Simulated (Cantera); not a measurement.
**Thermal oxidation and active oxidation of silicon: Si + CO2 + N2**

Feed: 1 mol Si, 0.048 mol CO2, a varied amount of N2, equilibrated at 8800 Pa.

Method: chemical equilibrium by Gibbs-energy minimisation in Cantera with the NASA 1993 tables (ideal gas, pure condensed phases). Candidate condensed phases: C, Si, SiC, SiO2, Si2N2O, Si3N4; 34 gas species. N2 is the only nitrogen source here; it is nearly inert below about 1500 K, so the nitride shown seldom forms there in practice. Mutual solubility and eutectic melting of coexisting phases are not modelled. Rates play no part.

**Question.** Map the stable condensed phases over T = 727, 827, 927, 1027, 1127, 1227, 1327, 1427, 1527, 1627 °C and n(N2) in mol = 4, 5.1, 6.5, 8.3, 11, 13, 17, 22, 28, 36.

**Answer.** 
```
T in °C \ n(N2) in mol
           4 5.1 6.5 8.3  11  13  17  22  28  36
   1627    A   A   B   B   B   B   B   B   B   B
   1527    A   A   A   A   A   C   C   C   C   D
   1427    A   A   A   A   A   A   A   A   C   C
   1327    A   A   A   A   A   A   A   A   A   A
   1227    E   E   E   E   E   E   E   E   E   E
   1127    E   E   E   E   E   E   E   E   E   E
   1027    E   E   E   E   E   E   E   E   E   E
    927    E   E   E   E   E   E   E   E   E   E
    827    E   E   E   E   E   E   E   E   E   E
    727    E   E   E   E   E   E   E   E   E   E
```
A: SiC + Si2N2O + Si3N4; B: SiC + Si3N4; C: Si2N2O + Si3N4; D: Si3N4; E: C + Si2N2O + Si3N4.
